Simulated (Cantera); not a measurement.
Mixture: 4.16 % C2H4, 20.1 % O2, 75.7 % N2, at 10.0 bar, adiabatic and at constant volume. Ignition delay is the time to a rise of 400 K.

Computed with Cantera and GRI-Mech 3.0 (53 species, 325 reactions). GRI-Mech 3.0 was tuned for natural gas; its chemistry of ethylene as a main component is partial and can be far from experiment.

At T0 = 1400 K, what is the delay, and which 6 reactions control it most (d ln τ / d ln k, from doubling and halving each rate constant)?

The delay is 16.4 µs.
| reaction | d ln τ / d ln k | faster rate |
|---|---|---|
| H + O2 <=> O + OH | -1.09 | shortens it |
| C2H3 + O2 <=> CH2CHO + O | -0.98 | shortens it |
| C2H4 + O <=> CH2CHO + H | -0.90 | shortens it |
| C2H4 + O <=> CH3 + HCO | 0.83 | lengthens it |
| C2H3 + O2 <=> CH2O + HCO | 0.83 | lengthens it |
| H + O2 + N2 <=> HO2 + N2 | 0.58 | lengthens it |
